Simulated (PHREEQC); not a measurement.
Model water analysis in mg/kgw, 25 °C, pH 7.49, pe 9.8:

```
constituent         mg/kgw
------------------  ------
Na                    59.3
K                      340
Ca                     118
Mg                     187
Cl                     601
S(6) as SO4            447
Alkalinity as HCO3     350
N(5) as NO3           2.74
Si as SiO2           0.427
F                     4.27
Li                   0.248
```

Valence states are taken as typed.

The numbers come from PHREEQC with the ion-association model, phreeqc.dat.

Problem. Give the saturation index SI = log(IAP/K) of Fluorite (CaF2), Gypsum (CaSO4:2H2O), Sylvite (KCl), before anything precipitates. Which could form?

Solution. Fluorite +0.07; Gypsum -1.14; Sylvite -4.90. Supersaturated: Fluorite. (pH 7.49.)

SiF6-2 is the database's only silicon fluoride.
